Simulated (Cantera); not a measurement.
## Counterflow diffusion flame

A counterflow diffusion flame at 2.70 bar, nozzles 20 mm apart: fuel side 100 % C₂H₄ at 373 K, oxidiser side 20.0 % O₂, 80.0 % N₂ at 423 K, fuel mass flux 0.95 times the oxidiser's; mixture-averaged transport, no radiation.

Detailed kinetics in Cantera: GRI-Mech 3.0 (53 species, 325 reactions). GRI-Mech 3.0 was tuned for natural gas; its chemistry of ethylene as a main component is partial and can be far from experiment. GRI-Mech 3.0 has no aromatics or soot, which form on the fuel side of real flames. The maximum strain rate includes the flame's own expansion and is several times the mean.

```json
[
 {"oxidiser flux (kg/m²/s)": "0.68", "max strain (1/s)": "185", "mean strain (1/s)": "28.6", "T max (K)": "2250", "peak x OH": "0.00635", "peak x H": "0.00248", "peak x NO": "0.000426", "peak x CO": "0.0822", "peak x C₂H₂": "0.0787"},
 {"oxidiser flux (kg/m²/s)": "0.99", "max strain (1/s)": "263", "mean strain (1/s)": "41.6", "T max (K)": "2233", "peak x OH": "0.00651", "peak x H": "0.00269", "peak x NO": "0.000409", "peak x CO": "0.0804", "peak x C₂H₂": "0.0775"},
 {"oxidiser flux (kg/m²/s)": "1.5", "max strain (1/s)": "389", "mean strain (1/s)": "63.1", "T max (K)": "2215", "peak x OH": "0.00668", "peak x H": "0.00295", "peak x NO": "0.000392", "peak x CO": "0.0789", "peak x C₂H₂": "0.0763"},
 {"oxidiser flux (kg/m²/s)": "2.1", "max strain (1/s)": "534", "mean strain (1/s)": "88.3", "T max (K)": "2202", "peak x OH": "0.00682", "peak x H": "0.00319", "peak x NO": "0.000377", "peak x CO": "0.0781", "peak x C₂H₂": "0.0754"},
 {"oxidiser flux (kg/m²/s)": "3.1", "max strain (1/s)": "771", "mean strain (1/s)": "130", "T max (K)": "2183", "peak x OH": "0.00690", "peak x H": "0.00347", "peak x NO": "0.000355", "peak x CO": "0.0774", "peak x C₂H₂": "0.0741"},
 {"oxidiser flux (kg/m²/s)": "4.6", "max strain (1/s)": "1120", "mean strain (1/s)": "193", "T max (K)": "2162", "peak x OH": "0.00693", "peak x H": "0.00376", "peak x NO": "0.000328", "peak x CO": "0.0769", "peak x C₂H₂": "0.0729"},
 {"oxidiser flux (kg/m²/s)": "6.8", "max strain (1/s)": "1610", "mean strain (1/s)": "286", "T max (K)": "2138", "peak x OH": "0.00688", "peak x H": "0.00405", "peak x NO": "0.000296", "peak x CO": "0.0767", "peak x C₂H₂": "0.0713"},
 {"oxidiser flux (kg/m²/s)": "10", "max strain (1/s)": "2300", "mean strain (1/s)": "421", "T max (K)": "2111", "peak x OH": "0.00674", "peak x H": "0.00432", "peak x NO": "0.000258", "peak x CO": "0.0768", "peak x C₂H₂": "0.0693"}
]
```
x: mole fraction; the columns are a selection and need not sum to one.
